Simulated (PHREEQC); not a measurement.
Synthetic water in mg/L, 25 °C, pH 7.39, pe 10.1: Na 53.8; K 243; Ca 70; Mg 0.591; Cl 195; S(6) as SO4 276; Alkalinity as HCO3 62.5; Ba 0.496; Cd 0.407; Br 1.75; B 0.0319.

Na is adjusted to close the charge balance.
Valence states are taken as typed.

Model: ion-association model, wateq4f.dat, run in PHREEQC.

This is a speciation only: nothing precipitates in the calculation.

Problem. Order these Mg species by the share of Mg that they hold, largest first: MgSO4, MgHCO3+, Mg+2.

Solution. Mg+2 (81 %), MgSO4 (18 %), MgHCO3+ (0.60 %)

The pH is 7.39 and the ionic strength 0.0156 mol/kgw. Examples of supersaturated solids here: Barite, Otavite. Others may be too. Species that the database lacks are ignored.
